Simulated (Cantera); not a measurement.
Cantera with NASA thermochemical tables; ideal gases at 1 bar, condensed phases pure. Values are per mole of reaction as written; species without (g) are pure solids or liquids, kept so even where they would boil at 1 bar. NbO: taken at fixed stoichiometry.

**Question.** Between 1223 and 1923 K, where is each reaction favourable under standard conditions?
- 6 NbO2(g) + O3(g) → 3 Nb2O5
- 2 H(g) + 2 NbO2 → 2 NbO + H2O2(g)
- 2 OH(g) + Nb → NbO2 + H2(g)

**Answer.** 
- 6 NbO2(g) + O3(g) → 3 Nb2O5: ΔG° is -2940 kJ at 1223 K and -2082 kJ at 1923 K; it stays negative (K > 1). ΔH° is -4088 kJ and ΔS° -1043 J/K at 1923 K.
- 2 H(g) + 2 NbO2 → 2 NbO + H2O2(g): ΔG° is 224 kJ at 1223 K and 281 kJ at 1923 K; it stays positive (K < 1). ΔH° is 115 kJ and ΔS° -86 J/K at 1923 K.
- 2 OH(g) + Nb → NbO2 + H2(g): ΔG° is -617 kJ at 1223 K and -486 kJ at 1923 K; it stays negative (K > 1). ΔH° is -839 kJ and ΔS° -184 J/K at 1923 K.
